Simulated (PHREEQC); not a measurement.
PHREEQC input (ion-association model, phreeqc.dat):

```
SOLUTION 1
  temp 20
  units mol/kgw
  pH 7 charge
  Cl 0.00666
  Cu(2) 0.0013
  Fe(3) 0.00052
END
```

Output:

```
Initial solution 1.

-----------------------------Solution composition------------------------------

	Elements           Molality       Moles

	Cl                6.660e-03   6.660e-03
	Cu(2)             1.300e-03   1.300e-03
	Fe(3)             5.200e-04   5.200e-04

----------------------------Description of solution----------------------------

                                       pH  =   2.588      Charge balance
                                       pe  =   4.000
    Specific Conductance (µS/cm,  20°C)  = 1347
                        Density (g/cm³)  =   0.99847
                               Volume (L)  =   1.00189
                        Activity of water  =   1.000
                 Ionic strength (mol/kgw)  =   8.846e-03
                       Mass of water (kg)  =   1.000e+00
                 Total alkalinity (eq/kg)  =  -3.540e-03
                       Temperature (°C)  =  20.00
                  Electrical balance (eq)  =   1.010e-13
 Percent error, 100*(Cat-|An|)/(Cat+|An|)  =   0.00
                               Iterations  =  10
                                  Total H  = 1.110156e+02
                                  Total O  = 5.550653e+01

----------------------------Distribution of species----------------------------

                                               Log       Log       Log    mole V
   Species          Molality    Activity  Molality  Activity     Gamma  cm³/mol

   H+              2.811e-03   2.580e-03    -2.551    -2.588    -0.037      0.00
   OH-             2.928e-12   2.653e-12   -11.533   -11.576    -0.043     -4.26
   H2O             5.551e+01   9.998e-01     1.744    -0.000     0.000     18.05
Cl            6.660e-03
   Cl-             6.625e-03   6.005e-03    -2.179    -2.221    -0.043     17.96
   FeCl+2          2.162e-05   1.479e-05    -4.665    -4.830    -0.165     (0)
   CuCl+           1.236e-05   1.121e-05    -4.908    -4.950    -0.042      2.08
   FeCl2+          5.126e-07   4.662e-07    -6.290    -6.331    -0.041     (0)
   CuCl2           3.415e-08   3.422e-08    -7.467    -7.466     0.001     24.79
   FeCl3           2.794e-10   2.800e-10    -9.554    -9.553     0.001     (0)
   CuCl3-          7.346e-13   6.663e-13   -12.134   -12.176    -0.042     (0)
   CuCl4-2         2.606e-17   1.783e-17   -16.584   -16.749    -0.165     (0)
Cu(2)         1.300e-03
   Cu+2            1.288e-03   8.896e-04    -2.890    -3.051    -0.161    -26.39
   CuCl+           1.236e-05   1.121e-05    -4.908    -4.950    -0.042      2.08
   CuCl2           3.415e-08   3.422e-08    -7.467    -7.466     0.001     24.79
   CuOH+           3.800e-09   3.447e-09    -8.420    -8.463    -0.042     (0)
   Cu2(OH)2+2      4.626e-12   3.138e-12   -11.335   -11.503    -0.169     (0)
   Cu(OH)2         2.785e-12   2.791e-12   -11.555   -11.554     0.001     (0)
   CuCl3-          7.346e-13   6.663e-13   -12.134   -12.176    -0.042     (0)
   CuCl4-2         2.606e-17   1.783e-17   -16.584   -16.749    -0.165     (0)
   Cu(OH)3-        7.179e-23   6.516e-23   -22.144   -22.186    -0.042     (0)
   Cu(OH)4-2       7.426e-33   5.037e-33   -32.129   -32.298    -0.169     (0)
Fe(3)         5.200e-04
   FeOH+2          2.598e-04   1.777e-04    -3.585    -3.750    -0.165     (0)
   Fe+3            2.073e-04   9.583e-05    -3.683    -4.019    -0.335     (0)
   FeCl+2          2.162e-05   1.479e-05    -4.665    -4.830    -0.165     (0)
   Fe(OH)2+        2.065e-05   1.880e-05    -4.685    -4.726    -0.041     (0)
   Fe2(OH)2+4      4.953e-06   1.049e-06    -5.305    -5.979    -0.674     (0)
   FeCl2+          5.126e-07   4.662e-07    -6.290    -6.331    -0.041     (0)
   Fe3(OH)4+5      7.449e-08   6.587e-09    -7.128    -8.181    -1.053     (0)
   Fe(OH)3         7.504e-10   7.520e-10    -9.125    -9.124     0.001     (0)
   FeCl3           2.794e-10   2.800e-10    -9.554    -9.553     0.001     (0)
   Fe(OH)4-        2.379e-16   2.166e-16   -15.624   -15.664    -0.041     (0)
H(0)          9.896e-17
   H2              4.948e-17   4.958e-17   -16.306   -16.305     0.001     28.61
O(0)          0.000e+00
   O2              0.000e+00   0.000e+00   -61.413   -61.412     0.001     29.98

------------------------------Saturation indices-------------------------------

  Phase               SI** log IAP   log K(293 K,   1 atm)

  Fe(OH)3(a)       -1.14      3.75    4.89  Fe(OH)3
  Goethite          4.57      3.75   -0.82  FeOOH
  H2(g)           -13.22    -16.30   -3.09  H2
  H2O(g)           -1.63     -0.00    1.63  H2O
  Hematite         11.12      7.49   -3.62  Fe2O3
  O2(g)           -58.56    -61.41   -2.85  O2

**For a gas, SI = log10(fugacity). Fugacity = pressure * phi / 1 atm.
  For ideal gases, phi = 1.
```

No solid was allowed to form. Saturation is exceeded, for instance for Hematite (slow to form), Goethite (slow to form); the values hold only as long as no solid forms. Complexes and solids missing from the database can't appear. Rows of some solids may be left out of the saturation table. The pe isn't typed and stays at its default of 4, so the indices of metals, sulfur and redox gases mean little. The printed conductance leaves out ions that have no diffusion coefficient in the database.
